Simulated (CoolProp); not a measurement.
A single-stage vapour-compression cycle with the fluid: evaporating at 259.15 K (dew point), condensing at 290.15 K (bubble point), superheat 10 K, subcooling 5 K, compressor efficiency 0.9, no pressure losses. The same conditions are run with several fluids, on thermodynamics alone (safety and materials aside).

The numbers come from the reference Helmholtz-energy equation of state of each fluid (R227EA: Lemmon 2016; R1234ze(E): Thol 2016; isobutene: Lemmon 2005; R507A: Lemmon 2003; R22: Kamei 1995; cis-2-butene: Lemmon 2005) in CoolProp. Blends and air are pseudo-pure fits.

| fluid | cooling COP | pressure ratio | discharge temperature (K) | refrigerating effect (kJ/kg) | volumetric capacity (kJ/m³) |
|---|---|---|---|---|---|
| R227EA | 6.75 | 3.15 | 294.8 | 110 | 976 |
| R1234ze(E) | 6.85 | 3.10 | 302.5 | 167 | 1110 |
| isobutene | 6.96 | 3.11 | 305.6 | 355 | 701 |
| R507A | 6.56 | 2.64 | 305.4 | 147 | 2820 |
| R22 | 6.71 | 2.72 | 320.8 | 192 | 2440 |
| cis-2-butene | 6.99 | 3.36 | 311.3 | 389 | 486 |
